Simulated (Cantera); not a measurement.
## Equilibrium for titanium nitride, carbide and oxide coatings: Ti(OiPr)4 + C3H8 + N2

A closed system holds: 1 mol Ti(OiPr)4, 0.83 mol C3H8, 45 mol N2, at 2173 K and 0.000200 bar.

These are equilibrium values from Cantera (NASA tables, ideal gas, pure condensed phases), not measurements of a reactor. Candidate condensed phases: C, C6H6, C7H8, C8H18, H2O, Ti, TiC, TiN, TiO, TiO2, Ti2O3, Ti3O5, Ti4O7; 139 gas species. The feed counts by its element totals alone. TiC: taken at fixed stoichiometry. Rates play no part.

| Quantity | Value |
|---|---|
| x(N2) | 0.626 |
| x(H2) | 0.168 |
| x(H) | 0.140 |
| x(CO) | 0.0561 |
| x(HCN) | 0.00894 |
| x(HNC) | 0.000678 |
| x(C2H2 (acetylene)) | 0.000370 |
| x(CN) | 0.000252 |
| x(Ti) | 8.28e-5 |
| n(C(graphite)) | 8.74 mol |
| n(TiC(s)) | 0.994 mol |
| gas amount | 71.32 mol |
| log10 activity of Ti(l) (absent) | -3.68 |
| log10 activity of Ti2O3(l) (absent) | -21.17 |
| log10 activity of Ti3O5(l) (absent) | -35.06 |
